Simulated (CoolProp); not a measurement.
1-butene at 293.15 K and 11.7 MPa is throttled through a valve to 1.76 MPa with no heat exchange. Each further row changes one setting.

Model: reference Helmholtz-energy equation of state, Lemmon 2005, in CoolProp. It is a short technical equation, of lower accuracy than the large ones.

```tsv
case	temperature change (K)	final density (kg/m³)
as stated	(withheld)	593
outlet pressure 0.528 MPa	(withheld)	590
outlet pressure 2.29 MPa	(withheld)	(withheld)
```

### Question
Some entries are withheld; supply them.

### Answer

- as stated, temperature change (K): +3.2
- outlet pressure 0.528 MPa, temperature change (K): +3.6
- outlet pressure 2.29 MPa, temperature change (K): +3.1
- outlet pressure 2.29 MPa, final density (kg/m³): 594
